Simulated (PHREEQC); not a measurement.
PHREEQC input (ion-association model, phreeqc.dat):

```
SOLUTION 1
  temp 25
  units mol/kgw
  pH 7 charge
  N(5) 0.26
  Cu(2) 0.13
  B 6.7e-05
END
```

Output:

```
Initial solution 1.

-----------------------------Solution composition------------------------------

	Elements           Molality       Moles

	B                 6.700e-05   6.700e-05
	Cu(2)             1.300e-01   1.300e-01
	N(5)              2.600e-01   2.600e-01

----------------------------Description of solution----------------------------

                                       pH  =   4.168      Charge balance
                                       pe  =   4.000
    Specific Conductance (µS/cm,  25°C)  = 21358
                        Density (g/cm³)  =   1.01679
                               Volume (L)  =   1.00747
                        Activity of water  =   0.993
                 Ionic strength (mol/kgw)  =   3.900e-01
                       Mass of water (kg)  =   1.000e+00
                 Total alkalinity (eq/kg)  =   1.346e-12
                       Temperature (°C)  =  25.00
                  Electrical balance (eq)  =   2.341e-10
 Percent error, 100*(Cat-|An|)/(Cat+|An|)  =   0.00
                               Iterations  =   8
                                  Total H  = 1.110128e+02
                                  Total O  = 5.628651e+01

----------------------------Distribution of species----------------------------

                                               Log       Log       Log    mole V
   Species          Molality    Activity  Molality  Activity     Gamma  cm³/mol

   H+              8.789e-05   6.793e-05    -4.056    -4.168    -0.112      0.00
   OH-             2.268e-10   1.480e-10    -9.644    -9.830    -0.185     -3.12
   H2O             5.551e+01   9.934e-01     1.744    -0.003     0.000     18.07
B             6.700e-05
   H3BO3           6.700e-05   7.329e-05    -4.174    -4.135     0.039     39.23
   H2BO3-          8.500e-10   6.209e-10    -9.071    -9.207    -0.136     (0)
Cu(2)         1.300e-01
   Cu+2            1.299e-01   3.488e-02    -0.886    -1.457    -0.571    -25.53
   Cu2(OH)2+2      3.999e-05   1.139e-05    -4.398    -4.944    -0.546     (0)
   CuOH+           7.631e-06   5.101e-06    -5.117    -5.292    -0.175     (0)
   Cu(OH)2         1.425e-07   1.559e-07    -6.846    -6.807     0.039     (0)
   Cu(OH)3-        1.880e-16   1.373e-16   -15.726   -15.862    -0.136     (0)
   Cu(OH)4-2       1.407e-24   4.007e-25   -23.852   -24.397    -0.546     (0)
H(0)          5.972e-20
   H2              2.986e-20   3.266e-20   -19.525   -19.486     0.039     28.61
N(5)          2.600e-01
   NO3-            2.600e-01   1.651e-01    -0.585    -0.782    -0.197     30.08
O(0)          0.000e+00
   O2              0.000e+00   0.000e+00   -53.453   -53.414     0.039     30.40

------------------------------Saturation indices-------------------------------

  Phase               SI** log IAP   log K(298 K,   1 atm)

  H2(g)           -16.38    -19.49   -3.10  H2
  H2O(g)           -1.51     -0.00    1.50  H2O
  O2(g)           -50.52    -53.41   -2.89  O2

**For a gas, SI = log10(fugacity). Fugacity = pressure * phi / 1 atm.
  For ideal gases, phi = 1.
```

Precipitation was switched off in this run. Rows of some solids may be left out of the saturation table. The pe isn't typed and stays at its default of 4, so the indices of metals, sulfur and redox gases mean little.
